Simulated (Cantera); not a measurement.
A perfectly stirred reactor is fed with 3.64 % C₂H₆, 22.4 % O₂, 74.0 % N₂, at 5.00 bar; it is adiabatic with a 448 K inlet, and is followed from long to short residence time, starting on the burning branch (τ in s: 0.028, 0.014, 0.0068, 0.0033, 0.0016, 0.0008, 0.00039, 0.00019, 9.3e-05, 4.6e-05, 2.2e-05, 1.1e-05, 5.3e-06).

Model: GRI-Mech 3.0 (53 species, 325 reactions), integrated in Cantera.

x: mole fraction; the columns are a selection and need not sum to one.

```json
[
 {"τ (s)": "0.028", "T (K)": "1863", "x C₂H₆": "1.33e-6", "x O₂": "0.0944", "x CH₂O": "5.31e-7", "x NO": "2.60e-5", "x HO₂": "2.52e-6"},
 {"τ (s)": "0.014", "T (K)": "1860", "x C₂H₆": "2.27e-6", "x O₂": "0.0944", "x CH₂O": "8.59e-7", "x NO": "2.16e-5", "x HO₂": "3.45e-6"},
 {"τ (s)": "0.0068", "T (K)": "1856", "x C₂H₆": "3.86e-6", "x O₂": "0.0945", "x CH₂O": "1.42e-6", "x NO": "1.90e-5", "x HO₂": "5.07e-6"},
 {"τ (s)": "0.0033", "T (K)": "1850", "x C₂H₆": "6.48e-6", "x O₂": "0.0947", "x CH₂O": "2.41e-6", "x NO": "1.68e-5", "x HO₂": "7.73e-6"},
 {"τ (s)": "0.0016", "T (K)": "1840", "x C₂H₆": "1.08e-5", "x O₂": "0.0950", "x CH₂O": "4.25e-6", "x NO": "1.44e-5", "x HO₂": "1.20e-5"},
 {"τ (s)": "0.00080", "T (K)": "1827", "x C₂H₆": "1.79e-5", "x O₂": "0.0955", "x CH₂O": "7.63e-6", "x NO": "1.17e-5", "x HO₂": "1.84e-5"},
 {"τ (s)": "0.00039", "T (K)": "1805", "x C₂H₆": "3.10e-5", "x O₂": "0.0966", "x CH₂O": "1.46e-5", "x NO": "8.83e-6", "x HO₂": "2.91e-5"},
 {"τ (s)": "0.00019", "T (K)": "1769", "x C₂H₆": "5.74e-5", "x O₂": "0.0985", "x CH₂O": "2.96e-5", "x NO": "6.03e-6", "x HO₂": "4.71e-5"},
 {"τ (s)": "9.3e-5", "T (K)": "1703", "x C₂H₆": "___", "x O₂": "0.103", "x CH₂O": "___", "x NO": "___", "x HO₂": "___"},
 {"τ (s)": "4.6e-5", "T (K)": "448", "x C₂H₆": "0.0364", "x O₂": "0.224", "x CH₂O": "<1e-12", "x NO": "<1e-12", "x HO₂": "<1e-12"},
 {"τ (s)": "2.2e-5", "T (K)": "448", "x C₂H₆": "0.0364", "x O₂": "0.224", "x CH₂O": "<1e-12", "x NO": "<1e-12", "x HO₂": "<1e-12"},
 {"τ (s)": "1.1e-5", "T (K)": "448", "x C₂H₆": "0.0364", "x O₂": "0.224", "x CH₂O": "<1e-12", "x NO": "<1e-12", "x HO₂": "<1e-12"},
 {"τ (s)": "5.3e-6", "T (K)": "448", "x C₂H₆": "0.0364", "x O₂": "0.224", "x CH₂O": "<1e-12", "x NO": "<1e-12", "x HO₂": "<1e-12"}
]
```

### Question
Some entries are withheld; supply them.

### Answer

- 9.3e-5, x C₂H₆: 0.000131
- 9.3e-5, x CH₂O: 6.99e-5
- 9.3e-5, x NO: 3.07e-6
- 9.3e-5, x HO₂: 8.58e-5
